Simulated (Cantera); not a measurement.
Input (Python, Cantera) and output of one run.

```python
import numpy as np
import cantera as ct

gas_names = [...]  # 143 gases of nasa_gas.yaml made of C, Cl, F, H, Si
cond_names = """
    C(gr) C6H6(L) C7H8(L) C8H18(L),n-octa Si(cr) Si(L) SiC(b)
""".split()


# ... load() reads the species with a 1 bar reference pressure and builds the phases ...
atoms = {
    'CCl4': {'C': 1, 'CL': 4},
    'F2': {'F': 2},
    'H2': {'H': 2},
    'Si': {'Si': 1},
}
top_T = {'C(gr)': 4500, 'SiC(b)': 3050}  # K; cautious upper limits of use, not melting points


# ... equilibrate(T, P, feed) seeds the gas with the atoms and calls Mixture.equilibrate('TP', solver="vcs", rtol=1e-11, max_steps=5000) ...
results = []
feed = {'CCl4': 1, 'F2': 0.018, 'H2': 0.32, 'Si': 0.14}  # mol
P = 7900  # Pa
for T in [2650, 2725, 2800, 2875, 2950, 3025, 3100, 3175]:
    mix = equilibrate(T, P, feed)
    results.append((T, P, feed, dict(zip(mix.species_names, mix.species_moles))))
    x = sorted(zip(gas.X, gas.species_names), reverse=True)
    print(f"T = {T:g} K  P = {P:g} Pa  gas = {mix.phase_moles(0):.4g} mol")
    print("   x: " + "  ".join(f"{s} {v:.3e}" for v, s in x if v > 1e-06))
    print("   condensed (mol): " + ("  ".join(f"{mix.phase(i).name} {mix.phase_moles(i):.4g}"
          for i in range(1, mix.n_phases) if mix.phase_moles(i) > 1e-12) or "none"))
```

Result:

```
T = 2650 K  P = 7900 Pa  gas = 3.896 mol
   x: CL 7.979e-01  HCL 1.528e-01  SiCL2 3.154e-02  HF 6.674e-03  H 3.718e-03  SiCL3 2.549e-03  CL2 2.137e-03  SiF2 7.933e-04  H2 4.971e-04  SiCL 4.722e-04  SiF3 2.199e-04  F 1.508e-04  SiF 1.171e-04  SiCL4 1.121e-04  Si 8.851e-05  C3 5.664e-05  C2HCL 4.324e-05  SiC2 3.443e-05  C2CL2 3.130e-05  C 1.472e-05  SiF4 1.105e-05  C2H2,acetylene 9.755e-06  CCL 8.131e-06  CF 7.596e-06  C2H 7.066e-06  C2 5.371e-06  CCL2 4.504e-06
   condensed (mol): C(gr) 0.9982
T = 2725 K  P = 7900 Pa  gas = 3.919 mol
   x: CL 7.998e-01  HCL 1.485e-01  SiCL2 3.158e-02  HF 6.746e-03  H 6.349e-03  SiCL3 1.679e-03  CL2 1.559e-03  SiCL 8.739e-04  H2 8.180e-04  SiF2 8.021e-04  Si 2.648e-04  SiF 2.154e-04  F 1.873e-04  C3 1.547e-04  SiF3 1.352e-04  SiC2 1.239e-04  C2HCL 6.128e-05  SiCL4 4.558e-05  C 3.590e-05  C2CL2 2.962e-05  C2H2,acetylene 2.109e-05  C2H 1.817e-05  C2 1.489e-05  CCL 1.284e-05  CF 1.150e-05  CCL2 4.446e-06  SiF4 3.963e-06  C5 1.132e-06
   condensed (mol): C(gr) 0.9958
T = 2800 K  P = 7900 Pa  gas = 3.951 mol
   x: CL 8.019e-01  HCL 1.422e-01  SiCL2 3.046e-02  H 1.037e-02  HF 6.691e-03  SiCL 1.507e-03  H2 1.269e-03  CL2 1.157e-03  SiCL3 1.090e-03  SiF2 7.771e-04  Si 7.196e-04  SiC2 4.004e-04  C3 3.997e-04  SiF 3.684e-04  F 2.296e-04  C2HCL 8.384e-05  C 8.341e-05  SiF3 8.164e-05  C2H 4.366e-05  C2H2,acetylene 4.233e-05  C2 3.903e-05  C2CL2 2.812e-05  CCL 1.979e-05  SiCL4 1.876e-05  CF 1.698e-05  CCL2 4.393e-06  C5 3.822e-06  SiF4 1.435e-06  SiC 1.277e-06  SiH 1.265e-06
   condensed (mol): C(gr) 0.9896
T = 2875 K  P = 7900 Pa  gas = 4.002 mol
   x: CL 8.045e-01  HCL 1.332e-01  SiCL2 2.767e-02  H 1.612e-02  HF 6.525e-03  SiCL 2.374e-03  H2 1.833e-03  Si 1.743e-03  SiC2 1.142e-03  C3 9.809e-04  CL2 8.736e-04  SiF2 7.183e-04  SiCL3 6.811e-04  SiF 5.795e-04  F 2.804e-04  C 1.854e-04  C2HCL 1.102e-04  C2H 9.777e-05  C2 9.721e-05  C2H2,acetylene 7.803e-05  SiF3 4.860e-05  CCL 2.981e-05  C2CL2 2.678e-05  CF 2.472e-05  C5 1.209e-05  SiCL4 7.619e-06  CCL2 4.349e-06  SiC 4.144e-06  SiH 3.368e-06  Si2C 2.814e-06  C4 2.286e-06  C4H2 1.385e-06  CH 1.242e-06
   condensed (mol): C(gr) 0.9745
T = 2950 K  P = 7900 Pa  gas = 4.081 mol
   x: CL 8.074e-01  HCL 1.213e-01  H 2.371e-02  SiCL2 2.272e-02  HF 6.291e-03  Si 3.629e-03  SiCL 3.284e-03  SiC2 2.775e-03  H2 2.435e-03  C3 2.296e-03  SiF 8.163e-04  CL2 6.696e-04  SiF2 6.231e-04  C 3.955e-04  SiCL3 3.923e-04  F 3.458e-04  C2 2.309e-04  C2H 2.033e-04  C2HCL 1.382e-04  C2H2,acetylene 1.307e-04  CCL 4.396e-05  C5 3.602e-05  CF 3.600e-05  SiF3 2.832e-05  C2CL2 2.558e-05  SiC 1.138e-05  Si2C 8.146e-06  SiH 7.423e-06  C4 6.710e-06  CCL2 4.311e-06  C4H2 2.925e-06  SiCL4 2.918e-06  CH 2.678e-06  CHCL 1.014e-06
   condensed (mol): C(gr) 0.9403
T = 3025 K  P = 7900 Pa  gas = 4.193 mol
   x: CL 8.094e-01  HCL 1.067e-01  H 3.296e-02  SiCL2 1.606e-02  Si 6.225e-03  HF 6.052e-03  SiC2 5.507e-03  C3 5.143e-03  SiCL 3.815e-03  H2 2.955e-03  SiF 9.994e-04  C 8.122e-04  C2 5.251e-04  CL2 5.192e-04  SiF2 4.980e-04  F 4.369e-04  C2H 3.923e-04  SiCL3 1.979e-04  C2H2,acetylene 1.976e-04  C2HCL 1.648e-04  C5 1.015e-04  CCL 6.351e-05  CF 5.321e-05  SiC 2.539e-05  C2CL2 2.443e-05  C4 1.866e-05  Si2C 1.632e-05  SiF3 1.606e-05  SiH 1.293e-05  C4H2 5.511e-06  CH 5.351e-06  CCL2 4.267e-06  CHCL 1.328e-06  Si2 1.266e-06
   condensed (mol): C(gr) 0.8715
T = 3100 K  P = 7900 Pa  gas = 4.334 mol
   x: CL 8.083e-01  HCL 9.044e-02  H 4.333e-02  C3 1.106e-02  SiCL2 9.545e-03  SiC2 8.808e-03  Si 8.672e-03  HF 5.846e-03  SiCL 3.653e-03  H2 3.282e-03  C 1.611e-03  C2 1.146e-03  SiF 1.053e-03  C2H 7.043e-04  F 5.693e-04  CL2 4.044e-04  SiF2 3.649e-04  C5 2.715e-04  C2H2,acetylene 2.703e-04  C2HCL 1.864e-04  CCL 8.972e-05  SiCL3 8.504e-05  CF 8.047e-05  C4 4.933e-05  SiC 4.539e-05  C2CL2 2.320e-05  Si2C 2.197e-05  SiH 1.758e-05  CH 9.931e-06  C4H2 9.293e-06  SiF3 8.855e-06  CCL2 4.191e-06  Si2 1.817e-06  CHCL 1.643e-06  C2H2,vinylidene 1.065e-06
   condensed (mol): C(gr) 0.7446
T = 3175 K  P = 7900 Pa  gas = 4.507 mol
   x: CL 8.001e-01  HCL 7.352e-02  H 5.403e-02  C3 2.292e-02  SiC2 1.172e-02  Si 1.013e-02  HF 5.620e-03  SiCL2 4.861e-03  H2 3.347e-03  C 3.091e-03  SiCL 2.956e-03  C2 2.410e-03  C2H 1.181e-03  SiF 9.752e-04  F 7.580e-04  C5 6.922e-04  C2H2,acetylene 3.361e-04  CL2 3.131e-04  SiF2 2.472e-04  C2HCL 1.994e-04  C4 1.245e-04  CCL 1.235e-04  CF 1.234e-04  SiC 6.717e-05  SiCL3 3.152e-05  C2CL2 2.167e-05  Si2C 2.113e-05  SiH 1.925e-05  CH 1.719e-05  C4H2 1.410e-05  SiF3 4.736e-06  CCL2 4.047e-06  CHCL 1.916e-06  Si2 1.858e-06  C2H2,vinylidene 1.550e-06
   condensed (mol): C(gr) 0.5133
```

Method: chemical equilibrium by Gibbs-energy minimisation in Cantera with the NASA 1993 tables (ideal gas, pure condensed phases). The tables' values for SiCl, SiCl3, SiF, SiF2, SiF3 are old estimates; treat these amounts as uncertain.
